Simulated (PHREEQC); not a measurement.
A made-up water analysis in mmol/kgw, 25 °C, pH 7.21, pe 8.7:

```tsv
constituent	mmol/kgw
Na	224
K	7.26
Ca	4.72
Mg	8.23
Cl	139
S(6)	58.6
Alkalinity (meq/kgw)	0.311
Li	0.131
Sr	1.26
```

Cl is adjusted to close the charge balance.
Valence states are taken as typed.

Computed with PHREEQC (ion-association model, phreeqc.dat).

Each row changes one thing in this solution. Precipitation was switched off in this run.

```csv
case,ionic strength (mol/kgw),Mg+2 (mol/kgw),MgSO4 (mol/kgw),CO2 (mol/kgw),MgHCO3+ (mol/kgw),NaCO3- (mol/kgw),SI of Gypsum (CaSO4:2H2O),SI of Celestite (SrSO4)
as made,0.287,0.00474,0.00348,2.67e-5,5.20e-6,6.12e-7,-0.44,+1.05
Mg from 8.23 to 16.5 mmol/kgw,0.301,0.00985,0.00664,2.60e-5,1.05e-5,5.99e-7,-0.47,+1.03
pH from 7.21 to 8.21 at the same alkalinity,0.287,0.00474,0.00348,2.41e-6,___,5.53e-6,-0.44,+1.05
pH from 7.21 to 7.51 at the same alkalinity,0.287,0.00474,0.00348,1.32e-5,5.14e-6,___,-0.44,+1.05
```

Q: Fill in the missing entries.

A: 
- pH from 7.21 to 8.21 at the same alkalinity, MgHCO3+ (mol/kgw): 4.70e-6
- pH from 7.21 to 7.51 at the same alkalinity, NaCO3- (mol/kgw): 1.21e-6

Some of these states are supersaturated (in Celestite, for instance).
